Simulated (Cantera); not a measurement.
A counterflow diffusion flame at 1.00 atm, nozzles 20 mm apart: fuel side C2H6 : N2 = 1 : 1.2 (molar parts) at 550 K, oxidiser side O2 : N2 = 0.21 : 0.79 (molar parts) at 650 K, fuel mass flux 0.88 times the oxidiser's; mixture-averaged transport, no radiation.

Cantera simulation using GRI-Mech 3.0 (53 species, 325 reactions); the numbers are that mechanism's predictions, not measurements. GRI-Mech 3.0 has no aromatics or soot, which form on the fuel side of real flames. The maximum strain rate includes the flame's own expansion and is several times the mean.

x: mole fraction; the columns are a selection and need not sum to one.

```tsv
oxidiser flux (kg/m²/s)	max strain (1/s)	mean strain (1/s)	T max (K)	peak x OH	peak x H	peak x NO	peak x CO	peak x C2H2
0.25	(withheld)	40.3	2097	0.00773	0.00430	0.000295	0.0604	0.0344
0.34	(withheld)	54.8	2079	0.00776	0.00458	0.000279	0.0601	0.0330
0.45	(withheld)	72.5	2062	0.00774	0.00483	0.000263	0.0598	0.0317
0.6	(withheld)	96.6	2045	0.00771	0.00508	0.000246	0.0596	0.0303
0.8	(withheld)	129	2029	0.00764	0.00532	0.000227	0.0594	0.0289
1.1	(withheld)	177	2010	0.00753	0.00556	0.000204	0.0594	0.0272
1.4	(withheld)	225	1994	0.00740	0.00571	0.000184	0.0594	0.0257
1.9	(withheld)	306	1973	0.00717	0.00585	0.000156	0.0597	0.0238
2.5	(withheld)	403	1951	0.00688	0.00590	0.000130	0.0601	0.0217
```

Task: Complete the blanks.

Result: 
- 0.25, max strain (1/s): 193
- 0.34, max strain (1/s): 255
- 0.45, max strain (1/s): 331
- 0.6, max strain (1/s): 431
- 0.8, max strain (1/s): 562
- 1.1, max strain (1/s): 753
- 1.4, max strain (1/s): 941
- 1.9, max strain (1/s): 1250
- 2.5, max strain (1/s): 1600
